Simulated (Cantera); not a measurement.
Feed: 1 mol c-C₄F₈, 1.7 mol HCl, at 2077 °C and 1330 Pa.

Method: chemical equilibrium by Gibbs-energy minimisation in Cantera with the NASA 1993 tables (ideal gas, pure condensed phases). Candidate condensed phases: C, C₆H₆, C₇H₈, C₈H₁₈; 118 gas species. The feed counts by its element totals alone. Gases not in the tables: C₂F₆ and larger saturated fluorocarbons. The numbers say what is thermodynamically allowed, not how fast it happens.

Base state: HF 0.242, Cl 0.241, CF₂ 0.236, F 0.226, CF₄ 0.0441, CF₃ 0.00612, CF 0.00451, HCl 0.000496 (mole fractions); condensed: C(graphite).

Task: What changes in the equilibrium state with this change: temperature from 2077 °C to 1275 °C?

Result: 
| species | before | after |
|---|---|---|
| CF₄ | 0.0441 | 0.354 |
| HF | 0.242 | 0.341 |
| Cl | 0.241 | 0.188 |
| CF₂ | 0.236 | 0.000441 |
| F | 0.226 | 8.52e-5 |
| Cl₂ | 0.000145 | 0.0737 |
| HCl | 0.000496 | 0.0362 |
| CF | 0.00451 | 2.13e-8 |
| C₂F₂ | 1.26e-5 | <1e-9 |
| C(graphite), mol | 1.96 | 2.38 |

Task: What changes in the equilibrium state with this change: temperature from 2077 °C to 1902 °C?

Result: 
| species | before | after |
|---|---|---|
| HF | 0.242 | 0.293 |
| Cl | 0.241 | 0.291 |
| CF₄ | 0.0441 | 0.170 |
| F | 0.226 | 0.0858 |
| CF₂ | 0.236 | 0.150 |
| CClF₃ | 4.86e-5 | 0.000278 |
| CF | 0.00451 | 0.000878 |
| Cl₂ | 0.000145 | 0.000605 |
| C(graphite), mol | 1.96 | 2.10 |
